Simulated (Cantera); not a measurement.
A freely propagating, adiabatic, planar premixed flame of 6.48 % C2H4, 19.6 % O2, 73.9 % N2, unburnt at 723 K and 7500 Torr; mixture-averaged transport, grid criteria slope 0.08 and curve 0.16, no radiation.

Computed with Cantera and GRI-Mech 3.0 (53 species, 325 reactions). GRI-Mech 3.0 was tuned for natural gas; its chemistry of ethylene as a main component is partial and can be far from experiment. Burning velocities carry a grid error of a few per cent, more on coarse grids.

x: mole fraction of selected species; z is measured from the peak of heat release.

| z (mm) | T (K) | u (m/s) | x C2H4 | x O2 | x CH2O | x HO2 | x C2H2 | x C2H6 |
|---|---|---|---|---|---|---|---|---|
| -0.0855 | 723 | 2.41 | 0.0648 | 0.196 | ___ | 1.30e-7 | <1e-8 | <1e-8 |
| -0.0570 | 724 | 2.41 | 0.0647 | 0.196 | ___ | 3.01e-6 | 1.93e-7 | 3.32e-8 |
| -0.0427 | 725 | 2.42 | 0.0646 | 0.196 | ___ | 1.42e-5 | 1.08e-6 | 2.04e-7 |
| -0.0285 | 742 | 2.48 | 0.0641 | 0.194 | ___ | 0.000106 | 1.15e-5 | 2.61e-6 |
| -0.0142 | 950 | 3.22 | 0.0558 | 0.174 | ___ | 0.000999 | 0.000248 | 7.58e-5 |
| -0.00712 | 1349 | 4.65 | 0.0351 | 0.137 | ___ | 0.00139 | 0.00101 | 0.000178 |
| 0 | 1793 | 6.28 | 0.0103 | 0.0903 | ___ | 0.000574 | 0.00205 | 4.91e-5 |
| 0.00712 | 2060 | 7.26 | 0.00104 | 0.0587 | ___ | 0.000126 | 0.000885 | 1.76e-6 |
| 0.0142 | 2174 | 7.65 | 4.33e-5 | 0.0430 | ___ | 5.00e-5 | 8.52e-5 | 1.61e-8 |
| 0.0285 | 2284 | 7.96 | 3.55e-8 | 0.0314 | ___ | 2.79e-5 | 1.88e-7 | <1e-8 |
| 0.0570 | 2406 | 8.31 | <1e-8 | 0.0243 | <1e-8 | 1.65e-5 | <1e-8 | <1e-8 |
| 0.114 | 2517 | 8.62 | <1e-8 | 0.0194 | <1e-8 | 9.73e-6 | <1e-8 | <1e-8 |
| 0.228 | 2598 | 8.85 | <1e-8 | 0.0157 | <1e-8 | 6.58e-6 | <1e-8 | <1e-8 |

**Question.** What belongs in the gaps?

**Answer.** 
- -0.0855, x CH2O: 4.70e-8
- -0.0570, x CH2O: 1.53e-6
- -0.0427, x CH2O: 8.36e-6
- -0.0285, x CH2O: 8.11e-5
- -0.0142, x CH2O: 0.00118
- -0.00712, x CH2O: 0.00215
- 0, x CH2O: 0.00102
- 0.00712, x CH2O: 0.000251
- 0.0142, x CH2O: 4.01e-5
- 0.0285, x CH2O: 3.62e-7
